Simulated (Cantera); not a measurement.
Input: 1 mol acetone, 0.066 mol NH3, 6.6 mol H2, equilibrated at 57.0 Torr.

These are equilibrium values from Cantera (NASA tables, ideal gas, pure condensed phases), not measurements of a reactor. Candidate condensed phases: C, C6H6, C7H8, C8H18, H2O; 136 gas species. The feed counts by its element totals alone. The numbers say what is thermodynamically allowed, not how fast it happens. All values below are at 950 K.

Base state: H2 0.893, CO 0.0873, CH4 0.0102, H2O 0.00553, N2 0.00312, CO2 0.000968 (mole fractions); condensed: C(graphite).

What changes in the equilibrium state with this change: acetone replaced by C6H6?


```
species             before    after
----------------  --------  -------
H2                   0.893    0.984
CH4                 0.0102   0.0123
N2                 0.00312  0.00343
CO                  0.0873        0
H2O                0.00553        0
CO2               0.000968        0
C(graphite), mol      1.96     5.88
```
